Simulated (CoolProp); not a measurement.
A simple Rankine cycle with R1234yf: condensing at 303.15 K, boiler at 2.1 MPa, turbine inlet 409 K, turbine efficiency 0.75, pump efficiency 0.7, no recuperator. Each further row changes one setting.

Values from CoolProp's reference Helmholtz-energy equation of state, Lemmon 2022.

```json
[
 {"case": "as stated", "thermal efficiency (%)": "7.0", "net work (kJ/kg)": "16.9", "heat in (kJ/kg)": "241", "turbine exit temperature (K)": "381.2", "volume ratio over the turbine": "…"},
 {"case": "condensing temperature 295.15 K", "thermal efficiency (%)": "8.3", "net work (kJ/kg)": "20.9", "heat in (kJ/kg)": "252", "turbine exit temperature (K)": "375.8", "volume ratio over the turbine": "3.45"},
 {"case": "boiler pressure 1.47 MPa", "thermal efficiency (%)": "4.7", "net work (kJ/kg)": "11.6", "heat in (kJ/kg)": "248", "turbine exit temperature (K)": "392.3", "volume ratio over the turbine": "…"},
 {"case": "turbine efficiency 0.65", "thermal efficiency (%)": "6.0", "net work (kJ/kg)": "14.4", "heat in (kJ/kg)": "241", "turbine exit temperature (K)": "383.5", "volume ratio over the turbine": "…"}
]
```

Some entries are withheld; supply them.


- as stated, volume ratio over the turbine: 2.76
- boiler pressure 1.47 MPa, volume ratio over the turbine: 1.89
- turbine efficiency 0.65, volume ratio over the turbine: 2.78
